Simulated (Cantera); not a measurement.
## Stirred combustor or abatement burner

A perfectly stirred reactor is fed with C₂H₆ : O₂ : N₂ = 1 : 3.76 : 14.2 (molar parts), equivalence ratio 0.93, at 1300000 Pa; it is adiabatic with a 425 K inlet, and is followed from long to short residence time, starting on the burning branch (τ in s: 0.13, 0.039, 0.011, 0.0033, 0.00096, 0.00028, 8.1e-05, 2.3e-05, 6.8e-06).

Cantera simulation using GRI-Mech 3.0 (53 species, 325 reactions); the numbers are that mechanism's predictions, not measurements. The pressure lies above the range GRI-Mech 3.0 was tuned for (to about 10 atm).

```tsv
τ (s)	T (K)	x C₂H₆	x O₂	x OH	x CH₄	x NO
0.13	2314	2.37e-8	0.0131	0.00252	6.52e-8	0.00310
0.039	2315	7.77e-8	0.0135	0.00258	2.06e-7	0.00225
0.011	2313	2.69e-7	0.0142	0.00270	6.46e-7	0.00129
0.0033	2305	8.69e-7	0.0150	0.00295	1.67e-6	0.000698
0.00096	2284	2.81e-6	0.0164	0.00346	3.57e-6	0.000401
0.00028	2242	8.72e-6	0.0188	0.00423	6.92e-6	0.000249
8.1e-5	2175	2.70e-5	0.0229	0.00497	1.72e-5	0.000153
2.3e-5	2062	0.000101	0.0309	0.00479	7.86e-5	7.53e-5
6.8e-6	425	0.0527	0.198	<1e-12	<1e-12	<1e-12
```
x: mole fraction; the columns are a selection and need not sum to one.
